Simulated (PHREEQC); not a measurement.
PHREEQC input (ion-association model, phreeqc.dat):

```
SOLUTION 1
  temp 45
  units mol/kgw
  pH 7 charge
  F 0.0568
  K 0.0048
  S(6) 0.13
  C(4) 1 CO2(g) -3.4
END
```

Output:

```
Initial solution 1.

-----------------------------Solution composition------------------------------

	Elements           Molality       Moles

	C(4)              8.206e-06   8.206e-06  Equilibrium with CO2(g)
	F                 5.680e-02   5.680e-02
	K                 4.800e-03   4.800e-03
	S(6)              1.300e-01   1.300e-01

----------------------------Description of solution----------------------------

                                       pH  =   0.945      Charge balance
                                       pe  =   4.000
    Specific Conductance (µS/cm,  45°C)  = 68643
                        Density (g/cm³)  =   0.99839
                               Volume (L)  =   1.01570
                        Activity of water  =   0.994
                 Ionic strength (mol/kgw)  =   1.622e-01
                       Mass of water (kg)  =   1.000e+00
                 Total alkalinity (eq/kg)  =  -3.120e-01
                       Total CO2 (mol/kg)  =   8.206e-06
                       Temperature (°C)  =  45.00
                  Electrical balance (eq)  =   4.622e-14
 Percent error, 100*(Cat-|An|)/(Cat+|An|)  =   0.00
                               Iterations  =  16
                                  Total H  = 1.113244e+02
                                  Total O  = 5.602623e+01

----------------------------Distribution of species----------------------------

                                               Log       Log       Log    mole V
   Species          Molality    Activity  Molality  Activity     Gamma  cm³/mol

   H+              1.417e-01   1.134e-01    -0.849    -0.945    -0.097      0.00
   OH-             4.941e-13   3.537e-13   -12.306   -12.451    -0.145     -3.17
   H2O             5.551e+01   9.943e-01     1.744    -0.002     0.000     18.19
C(4)          8.206e-06
   CO2             8.206e-06   8.518e-06    -5.086    -5.070     0.016     35.41
   HCO3-           5.100e-11   3.835e-11   -10.292   -10.416    -0.124     26.33
   (CO2)2          2.312e-12   2.400e-12   -11.636   -11.620     0.016     70.81
   CO3-2           6.738e-20   2.154e-20   -19.171   -19.667    -0.495     -3.43
F             5.680e-02
   HF              5.631e-02   5.846e-02    -1.249    -1.233     0.016     13.21
   F-              3.303e-04   2.364e-04    -3.481    -3.626    -0.145     -0.99
   HF2-            7.905e-05   5.911e-05    -4.102    -4.228    -0.126     23.00
H(0)          1.456e-13
   H2              7.280e-14   7.557e-14   -13.138   -13.122     0.016     28.59
K             4.800e-03
   K+              4.593e-03   3.306e-03    -2.338    -2.481    -0.143      9.83
   KSO4-           2.070e-04   1.557e-04    -3.684    -3.808    -0.124     34.76
O(0)          0.000e+00
   O2              0.000e+00   0.000e+00   -60.109   -60.093     0.016     31.67
S(6)          1.300e-01
   HSO4-           1.139e-01   8.516e-02    -0.944    -1.070    -0.126     41.56
   SO4-2           1.592e-02   4.833e-03    -1.798    -2.316    -0.518     17.65
   KSO4-           2.070e-04   1.557e-04    -3.684    -3.808    -0.124     34.76

------------------------------Saturation indices-------------------------------

  Phase               SI** log IAP   log K(318 K,   1 atm)

  CO2(g)           -3.40     -5.07   -1.67  CO2	 Pressure   0.0 atm, phi 1.000
  H2(g)            -9.99    -13.12   -3.13  H2
  H2O(g)           -1.03     -0.00    1.03  H2O
  O2(g)           -57.08    -60.09   -3.01  O2

**For a gas, SI = log10(fugacity). Fugacity = pressure * phi / 1 atm.
  For ideal gases, phi = 1.
```

Precipitation was switched off in this run. Complexes and solids missing from the database can't appear. Constants without temperature data keep their 25 °C values here. Rows of some solids may be left out of the saturation table. The pe isn't typed and stays at its default of 4, so the indices of metals, sulfur and redox gases mean little. Solids whose constants lack an enthalpy keep their 25 °C log K in the table.
